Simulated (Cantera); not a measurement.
Predominance diagram of V at 1150 K against the partial pressures of O2 and N2 (log10, bar). Standard-state values (1 bar) from the NASA 1993 polynomials, evaluated with Cantera. Candidates: V(s), VN(s), VO(s), V2O3(s), V2O4(s), V2O5(l). Only these pure phases compete in this equilibrium. VN, VO: taken at fixed stoichiometry. Not in the tables: V3O5 to V6O13, V2N.

```
log p(N2) \ log p(O2)
        columns: -38, -35.5, -32.9, -30.4, -27.9, -25.3, -22.8, -20.3, -17.7, -15.2, -12.7, -10.1, -7.6, -5.1, -2.5, 0
      1  A A A A A A A A B B B C C C D D
   -0.8  A A A A A A A B B B B C C C D D
   -2.6  A A A A A A A B B B B C C C D D
   -4.4  A A A A A A B B B B B C C C D D
   -6.2  A A A A A E B B B B B C C C D D
     -8  A A A A A E B B B B B C C C D D
   -9.8  A A A A E E B B B B B C C C D D
  -11.6  F F F F E E B B B B B C C C D D
  -13.4  F F F F E E B B B B B C C C D D
  -15.2  F F F F E E B B B B B C C C D D
    -17  F F F F E E B B B B B C C C D D
```

A: VN(s); B: V2O3(s); C: V2O4(s); D: V2O5(l); E: VO(s); F: V(s).
